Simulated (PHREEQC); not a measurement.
Part of a PHREEQC output (ion-association model, phreeqc.dat) (species under 1e-09 mol/kgw left out):

```
Initial solution 1.

-----------------------------Solution composition------------------------------

	Elements           Molality       Moles

	Cl                1.200e-04   1.200e-04
	N(-3)             2.200e-01   2.200e-01
	Na                1.200e-04   1.200e-04
	S(-2)             2.200e-01   2.200e-01

----------------------------Description of solution----------------------------

                                       pH  =   8.101      Charge balance
                                       pe  =   4.000
    Specific Conductance (µS/cm,  25°C)  = 23001
                        Density (g/cm³)  =   0.99944
                               Volume (L)  =   1.01182
                        Activity of water  =   0.993
                 Ionic strength (mol/kgw)  =   2.104e-01
                       Mass of water (kg)  =   1.000e+00
                 Total alkalinity (eq/kg)  =   2.200e-01
                       Temperature (°C)  =  25.00
                  Electrical balance (eq)  =   6.994e-11
 Percent error, 100*(Cat-|An|)/(Cat+|An|)  =   0.00
                               Iterations  =   5
                                  Total H  = 1.121124e+02
                                  Total O  = 5.550622e+01

----------------------------Distribution of species----------------------------

                                               Log       Log       Log    mole V
   Species          Molality    Activity  Molality  Activity     Gamma  cm³/mol

   OH-             1.804e-06   1.268e-06    -5.744    -5.897    -0.153     -3.48
   H+              9.958e-09   7.923e-09    -8.002    -8.101    -0.099      0.00
   H2O             5.551e+01   9.925e-01     1.744    -0.003     0.000     18.07
Cl            1.200e-04
   Cl-             1.200e-04   8.541e-05    -3.921    -4.068    -0.148     18.47
N(-3)         2.200e-01
   NH4+            2.103e-01   1.422e-01    -0.677    -0.847    -0.170     18.26
   NH3             9.742e-03   1.023e-02    -2.011    -1.990     0.021     24.42
Na            1.200e-04
   Na+             1.200e-04   8.945e-05    -3.921    -4.048    -0.128     -0.92
S(-2)         2.200e-01
   HS-             2.102e-01   1.478e-01    -0.677    -0.830    -0.153     21.01
   H2S             9.752e-03   1.024e-02    -2.011    -1.990     0.021     37.16
   S-2             7.697e-06   2.252e-06    -5.114    -5.647    -0.534     (0)

------------------------------Saturation indices-------------------------------

  Phase               SI** log IAP   log K(298 K,   1 atm)

  H2(g)           -24.25    -27.35   -3.10  H2
  H2O(g)           -1.51     -0.00    1.50  H2O
  H2S(g)           -0.94     -8.93   -7.99  H2S
  Halite           -9.69     -8.12    1.57  NaCl
  NH3(g)           -3.79     -1.99    1.80  NH3
  O2(g)           -34.79    -37.68   -2.89  O2
  Sulfur           17.33     22.21    4.88  S

**For a gas, SI = log10(fugacity). Fugacity = pressure * phi / 1 atm.
  For ideal gases, phi = 1.
```

Problem. What share of the S does its main species hold, and what mean charge does dissolved S carry?

Solution. HS- holds 96 % of the S; over all its species the charge per S is -0.96.

Precipitation was switched off in this run. Rows of some solids may be left out of the saturation table. The pe isn't typed and stays at its default of 4, so the indices of metals, sulfur and redox gases mean little.
